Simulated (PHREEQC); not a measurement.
Predominance of As at 40 °C: total As 0.0005 mol/kgw, F 0.049, in an inert sodium salt; pH is set by adding NaOH or an inert acid, and the ionic strength runs from 0.15 to 0.61 mol/kgw over the map. No CO2 enters from the air. The second axis is pe, inside the stability field of water, with full redox equilibrium. Solids allowed: Arsenolite, As_native. Others were left out.  Each point names the form that holds most of the As.

Model: ion-association model, wateq4f.dat, run in PHREEQC.

Question: Which form predominates at each of these points? (1) pH 1, pe 6 (Eh 0.37 V); (2) pH 1, pe 10 (Eh 0.62 V); (3) pH 1, pe 14 (Eh 0.87 V); (4) pH 12, pe 5 (Eh 0.31 V); (5) pH 9, pe 2 (Eh 0.12 V); (6) pH 1, pe 3 (Eh 0.19 V); (7) pH 12, pe 1 (Eh 0.06 V).

Answer: (1) H3AsO3 (aq); (2) H3AsO4 (aq); (3) H3AsO4 (aq); (4) AsO4-3; (5) HAsO4-2; (6) H3AsO3 (aq); (7) AsO4-3.

Phases and species missing from the database can't appear, and slow reactions may keep a real system off this map. Constants without temperature data keep their 25 °C values here.
